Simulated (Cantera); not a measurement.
What does this Cantera script print?

```python
import numpy as np
import cantera as ct

gas = ct.Solution("gri30.yaml")
gas.TPX = 1475, 120000, {'CH2O': 0.02, 'O2': 0.041, 'N2': 1}
reactor = ct.IdealGasConstPressureReactor(gas, energy="off", clone=False)
net = ct.ReactorNet([reactor])
net.rtol, net.atol = 1e-08, 1e-18
show = ['CH2O', 'O2', 'H2O2', 'HCO', 'CH2', 'H', 'NO']
times = np.geomspace(2e-05, 1, 9)

steps = ct.SolutionArray(gas, extra=["t"])
rows = []
print(f"{'t/s':>10s}{'T/K':>9s}{'P/Pa':>11s}" + "".join(f"{s:>11s}" for s in show))
for t in times:
    while net.time < t:
        t_next = net.step()
        steps.append(gas.state, t=t_next)
    rows.append([np.interp(t, steps.t, y) for y in (steps.T, steps.P, *steps(*show).X.T)])
    print(f"{t:10.3e}{rows[-1][0]:9.1f}{rows[-1][1]:11.4g}" + "".join(f"{x:11.3e}" for x in rows[-1][2:]))
rate = np.gradient(steps.T, steps.t)
print("integrator steps:", len(steps.t))
if steps.T.max() > steps.T[0] + 200:
    print(f"time of steepest temperature rise: {steps.t[rate.argmax()]:.4e} s")
gas.TPX = 1475, 120000, {'CH2O': 0.02, 'O2': 0.041, 'N2': 1}
gas.equilibrate("TP")
print(f"equilibrium (TP): T = {gas.T:.1f} K  " + "  ".join(f"{s} {gas[s].X[0]:.3e}" for s in show))
```

Output:

```
       t/s      T/K       P/Pa       CH2O         O2       H2O2        HCO        CH2          H         NO
 2.000e-05   1475.0    1.2e+05  1.875e-02  3.857e-02  8.276e-06  1.239e-06  1.954e-12  1.030e-06  1.348e-14
 7.734e-05   1475.0    1.2e+05  1.466e-02  3.680e-02  2.141e-04  1.986e-05  3.552e-10  1.881e-05  2.253e-12
 2.991e-04   1475.0    1.2e+05  7.583e-11  2.573e-02  3.698e-07  2.565e-08  2.116e-15  2.283e-03  7.460e-07
 1.156e-03   1475.0    1.2e+05  1.455e-12  2.049e-02  2.023e-07  7.166e-10  7.606e-19  3.009e-04  5.020e-06
 4.472e-03   1475.0    1.2e+05  2.985e-15  1.983e-02  4.139e-08  2.257e-12 -1.189e-23  8.467e-06  5.312e-06
 1.729e-02   1475.0    1.2e+05  1.781e-17  1.978e-02  6.024e-09  5.505e-15 -8.525e-20  2.559e-07  5.354e-06
 6.687e-02   1475.0    1.2e+05  1.840e-19  1.978e-02  1.070e-09  3.301e-17  7.939e-23  1.516e-08  5.375e-06
 2.586e-01   1475.0    1.2e+05  3.876e-20  1.979e-02  5.303e-10  4.496e-18 -4.303e-25  4.992e-09  5.380e-06
 1.000e+00   1475.0    1.2e+05  3.623e-20  1.979e-02  5.208e-10  4.276e-18  4.690e-31  4.853e-09  5.385e-06
integrator steps: 2004
equilibrium (TP): T = 1475.0 K  CH2O 3.656e-20  O2 1.961e-02  H2O2 5.184e-10  HCO 4.305e-18  CH2 1.181e-32  H 4.864e-09  NO 3.628e-04
```

Computed with Cantera and GRI-Mech 3.0 (53 species, 325 reactions). The temperature is held fixed by assumption; the heat of reaction is taken as removed at once.
